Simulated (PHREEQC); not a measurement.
Predominance of Fe at 25 °C: total Fe 1e-05 mol/kgw, in an inert sodium salt; pH is set by adding NaOH or an inert acid, and the ionic strength runs from 0.0010 to 0.14 mol/kgw over the map. No CO2 enters from the air. The second axis is pe, inside the stability field of water, with full redox equilibrium. Solids allowed: Goethite, Magnetite. Others were left out.  Each point names the form that holds most of the Fe.

Equilibrium calculation in PHREEQC: ion-association model, wateq4f.dat.

Problem. Which form predominates at each of these points? (1) pH 2, pe 8 (Eh 0.47 V); (2) pH 4, pe 1 (Eh 0.06 V); (3) pH 12, pe -7 (Eh -0.41 V); (4) pH 8, pe 5 (Eh 0.30 V).

Solution. (1) Fe+2; (2) Fe+2; (3) Magnetite (solid); (4) Goethite (solid).

Phases and species missing from the database can't appear, and slow reactions may keep a real system off this map.  Solid Fe(OH)2 and iron metal are not in the database.
